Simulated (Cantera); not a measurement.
A freely propagating, adiabatic, planar premixed flame of C2H4 : O2 : N2 = 1 : 3.37 : 12.7 (molar parts), equivalence ratio 0.89, unburnt at 400 K and 3230 Torr; mixture-averaged transport, grid criteria slope 0.08 and curve 0.16, no radiation.

Computed with Cantera and GRI-Mech 3.0 (53 species, 325 reactions). GRI-Mech 3.0 was tuned for natural gas; its chemistry of ethylene as a main component is partial and can be far from experiment. Burning velocities carry a grid error of a few per cent, more on coarse grids.

### Question
How do the results move with these cheaper or finer settings: unity-Lewis-number transport; multicomponent transport; multicomponent+Soret transport; grid criteria slope 0.5, curve 1; grid criteria slope 0.25, curve 0.5; grid criteria slope 0.03, curve 0.06?

### Answer
```
setting                               laminar burning velocity  thermal thickness  peak x(OH)  peak x(CH2CO)  grid points
------------------------------------  ------------------------  -----------------  ----------  -------------  -----------
as above                                             85.0 cm/s          0.0747 mm     0.00817        0.00261          143
unity-Lewis-number transport                         69.3 cm/s          0.0790 mm     0.00838        0.00208          133
multicomponent transport                             85.4 cm/s          0.0756 mm     0.00818        0.00263          143
multicomponent+Soret transport                       84.2 cm/s          0.0758 mm     0.00816        0.00264          145
grid criteria slope 0.5, curve 1                     92.6 cm/s          0.0845 mm     0.00839        0.00258           37
grid criteria slope 0.25, curve 0.5                  87.2 cm/s          0.0772 mm     0.00826        0.00260           65
grid criteria slope 0.03, curve 0.06                 83.5 cm/s          0.0736 mm     0.00809        0.00262          382
```
The base run took around 12 core-seconds (rough).
Unity Lewis numbers drop preferential diffusion, which matters most where H2 and H carry the flame; Soret adds thermal diffusion.
